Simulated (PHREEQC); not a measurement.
PHREEQC input (ion-association model, phreeqc.dat):

```
SOLUTION 1
  temp 25
  units mmol/kgw
  pH 7 charge
  Cl 2.4
  Pb 1.2
  S(6) 0.39
  N(5) 0.04
END
```

Output:

```
Initial solution 1.

-----------------------------Solution composition------------------------------

	Elements           Molality       Moles

	Cl                2.400e-03   2.400e-03
	N(5)              4.000e-05   4.000e-05
	Pb                1.200e-03   1.200e-03
	S(6)              3.900e-04   3.900e-04

----------------------------Description of solution----------------------------

                                       pH  =   3.123      Charge balance
                                       pe  =   4.000
    Specific Conductance (µS/cm,  25°C)  = 614
                        Density (g/cm³)  =   0.99738
                               Volume (L)  =   1.00300
                        Activity of water  =   1.000
                 Ionic strength (mol/kgw)  =   4.258e-03
                       Mass of water (kg)  =   1.000e+00
                 Total alkalinity (eq/kg)  =  -8.200e-04
                       Temperature (°C)  =  25.00
                  Electrical balance (eq)  =   6.259e-13
 Percent error, 100*(Cat-|An|)/(Cat+|An|)  =   0.00
                               Iterations  =   6
                                  Total H  = 1.110133e+02
                                  Total O  = 5.550790e+01

----------------------------Distribution of species----------------------------

                                               Log       Log       Log    mole V
   Species          Molality    Activity  Molality  Activity     Gamma  cm³/mol

   H+              8.033e-04   7.534e-04    -3.095    -3.123    -0.028      0.00
   OH-             1.443e-11   1.343e-11   -10.841   -10.872    -0.031     -4.07
   H2O             5.551e+01   9.999e-01     1.744    -0.000     0.000     18.07
Cl            2.400e-03
   Cl-             2.327e-03   2.168e-03    -2.633    -2.664    -0.031     18.11
   PbCl+           7.224e-05   6.732e-05    -4.141    -4.172    -0.031      7.98
   PbCl2           2.311e-07   2.313e-07    -6.636    -6.636     0.000     34.97
   PbCl3-          4.274e-10   3.983e-10    -9.369    -9.400    -0.031     65.98
   PbCl4-2         5.479e-13   4.133e-13   -12.261   -12.384    -0.122    101.47
H(0)          8.028e-18
   H2              4.014e-18   4.018e-18   -17.396   -17.396     0.000     28.61
N(5)          4.000e-05
   NO3-            3.954e-05   3.680e-05    -4.403    -4.434    -0.031     29.52
   PbNO3+          4.555e-07   4.246e-07    -6.341    -6.372    -0.031     (0)
O(0)          0.000e+00
   O2              0.000e+00   0.000e+00   -57.589   -57.588     0.000     30.40
Pb            1.200e-03
   Pb+2            1.034e-03   7.800e-04    -2.986    -3.108    -0.122    -15.43
   PbSO4           9.301e-05   9.310e-05    -4.031    -4.031     0.000     (0)
   PbCl+           7.224e-05   6.732e-05    -4.141    -4.172    -0.031      7.98
   PbNO3+          4.555e-07   4.246e-07    -6.341    -6.372    -0.031     (0)
   PbCl2           2.311e-07   2.313e-07    -6.636    -6.636     0.000     34.97
   Pb(SO4)2-2      1.374e-07   1.037e-07    -6.862    -6.984    -0.122     (0)
   PbOH+           2.166e-08   2.019e-08    -7.664    -7.695    -0.031     (0)
   Pb2OH+3         6.645e-10   3.525e-10    -9.177    -9.453    -0.275     (0)
   PbCl3-          4.274e-10   3.983e-10    -9.369    -9.400    -0.031     65.98
   PbCl4-2         5.479e-13   4.133e-13   -12.261   -12.384    -0.122    101.47
   Pb(OH)2         1.041e-14   1.042e-14   -13.982   -13.982     0.000     (0)
   Pb3(OH)4+2      2.574e-21   1.942e-21   -20.589   -20.712    -0.122     (0)
   Pb(OH)3-        1.705e-22   1.589e-22   -21.768   -21.799    -0.031     (0)
   Pb(OH)4-2       6.402e-31   4.830e-31   -30.194   -30.316    -0.122     (0)
S(6)          3.900e-04
   SO4-2           2.800e-04   2.122e-04    -3.553    -3.673    -0.120     14.64
   PbSO4           9.301e-05   9.310e-05    -4.031    -4.031     0.000     (0)
   HSO4-           1.668e-05   1.555e-05    -4.778    -4.808    -0.031     40.31
   Pb(SO4)2-2      1.374e-07   1.037e-07    -6.862    -6.984    -0.122     (0)

------------------------------Saturation indices-------------------------------

  Phase               SI** log IAP   log K(298 K,   1 atm)

  Anglesite         1.01     -6.78   -7.79  PbSO4
  H2(g)           -14.29    -17.40   -3.10  H2
  H2O(g)           -1.50     -0.00    1.50  H2O
  O2(g)           -54.70    -57.59   -2.89  O2
  Pb(OH)2          -5.01      3.14    8.15  Pb(OH)2

**For a gas, SI = log10(fugacity). Fugacity = pressure * phi / 1 atm.
  For ideal gases, phi = 1.
```

No solid was allowed to form. Saturation is exceeded, for instance for Anglesite; the values hold only as long as no solid forms. Complexes and solids missing from the database can't appear. Rows of some solids may be left out of the saturation table. The pe isn't typed and stays at its default of 4, so the indices of metals, sulfur and redox gases mean little.
